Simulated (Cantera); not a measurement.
**Fe + NH3 + CO (metals in furnace atmospheres)**

Feed: 1 mol Fe, a varied amount of NH3, 3.4 mol CO, held at 1300 K and 1880 Torr.

Method: chemical equilibrium by Gibbs-energy minimisation in Cantera with the NASA 1993 tables (ideal gas, pure condensed phases). Candidate condensed phases: C, C6H6, C7H8, C8H18, Fe, Fe(CO)5, FeO, Fe(OH)2, Fe(OH)3, Fe2O3, Fe3O4, H2O; 140 gas species. Condensed phases not in the tables: cementite and carbon dissolved in iron. The numbers say what is thermodynamically allowed, not how fast it happens.

From 0.23 mol NH3 to 3.4 mol NH3 the condensed part is C(graphite) + Fe(γ). From 4.1 mol NH3 to 4.7 mol NH3 the condensed part is Fe(γ).

```tsv
n(NH3) (mol)	log p CO	log p H2	log p N2	log p CO2	log p CH4	log p H2O	log p HCN	n C(graphite)	n Fe(γ)
0.23	0.34	-0.66	-1.12	-1.61	-3.42	-2.36	-4.57	0.0434	1.00
0.87	0.21	-0.20	-0.67	-1.86	-2.51	-2.03	-4.12	0.0406	1.00
1.5	0.12	-0.06	-0.53	-2.05	-2.23	-1.98	-3.98	0.0337	1.00
2.1	0.04	0.01	-0.46	-2.20	-2.09	-1.99	-3.91	0.0250	1.00
2.8	-0.03	0.06	-0.41	-2.34	-1.98	-2.01	-3.86	0.0135	1.00
3.4	-0.08	0.09	-0.38	-2.45	-1.93	-2.03	-3.83	0.00296	1.00
4.1	-0.14	0.12	-0.35	-2.53	-1.91	-2.03	-3.84	0	1.00
4.7	-0.18	0.13	-0.33	-2.58	-1.92	-2.02	-3.86	0	1.00
```
log p: log10 of the partial pressure in bar; n: condensed amount in mol.
